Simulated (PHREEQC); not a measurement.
PHREEQC input (Pitzer model, pitzer.dat):

```
SOLUTION 1
  temp 25
  pressure 300
  units mol/kgw
  pH 7 charge
  Cl 4.21
  Mg 1.3
  K 0.95
  Na 0.66
END
```

Output (species under 1e-08 mol/kgw left out):

```
Initial solution 1.

-----------------------------Solution composition------------------------------

	Elements           Molality       Moles

	Cl                4.210e+00   4.210e+00
	K                 9.500e-01   9.500e-01
	Mg                1.300e+00   1.300e+00
	Na                6.600e-01   6.600e-01

----------------------------Description of solution----------------------------

                                       pH  =   5.421      Charge balance
                                       pe  =   4.000
    Specific Conductance (µS/cm,  25°C)  = 165139
                        Density (g/cm³)  =   1.15566
                               Volume (L)  =   1.06707
                        Activity of water  =   0.847
                 Ionic strength (mol/kgw)  =   5.510e+00
                       Mass of water (kg)  =   1.000e+00
                 Total alkalinity (eq/kg)  =   1.042e-14
                       Temperature (°C)  =  25.00
                           Pressure (atm)  = 300.00
                  Electrical balance (eq)  =  -1.738e-13
 Percent error, 100*(Cat-|An|)/(Cat+|An|)  =  -0.00
                               Iterations  =   9
                         Gamma iterations  =   4
                      Osmotic coefficient  =   1.29447
                         Density of water  =   1.01026
                                  Total H  = 1.110124e+02
                                  Total O  = 5.550622e+01

----------------------------Distribution of species----------------------------

                                                    MacInnes  MacInnes
                                MacInnes       Log       Log       Log    mole V
   Species          Molality    Activity  Molality  Activity     Gamma  cm³/mol

   H+              1.009e-06   3.796e-06    -5.996    -5.421     0.576      0.00
   OH-             1.993e-08   2.644e-09    -7.700    -8.578    -0.877      4.95
   H2O             5.551e+01   8.470e-01     1.744    -0.072     0.000     17.83
Cl            4.210e+00
   Cl-             4.210e+00   2.549e+00     0.624     0.406    -0.218     20.04
K             9.500e-01
   K+              9.500e-01   7.848e-01    -0.022    -0.105    -0.083     12.78
Mg            1.300e+00
   Mg+2            1.300e+00   2.556e+00     0.114     0.407     0.294    -15.86
   MgOH+           9.888e-07   9.069e-07    -6.005    -6.042    -0.038     (0)
Na            6.600e-01
   Na+             6.600e-01   9.367e-01    -0.180    -0.028     0.152      1.99

------------------------------Saturation indices-------------------------------

  Phase               SI** log IAP   log K(298 K, 300 atm)

  Bischofite       -3.78      0.79    4.57  MgCl2:6H2O
  Brucite          -6.03    -16.75  -10.72  Mg(OH)2
  Carnallite       -3.39      1.09    4.47  KMgCl3:6H2O
  H2O(g)           -1.48     -0.07    1.41  H2O
  Halite           -1.23      0.38    1.61  NaCl
  MgCl2_2H2O      -13.16      1.08   14.24  MgCl2:2H2O
  MgCl2_4H2O       -5.54      0.93    6.47  MgCl2:4H2O
  Sylvite          -0.63      0.30    0.93  KCl

**For a gas, SI = log10(fugacity). Fugacity = pressure * phi / 1 atm.
  For ideal gases, phi = 1.
```

No solid was allowed to form. Under pressure, the constants of complexes without a molar volume in the database are unreliable. Rows of some solids may be left out of the saturation table. The pe isn't typed and stays at its default of 4, so the indices of metals, sulfur and redox gases mean little. Solids without a molar volume get a wrong pressure term in the table.
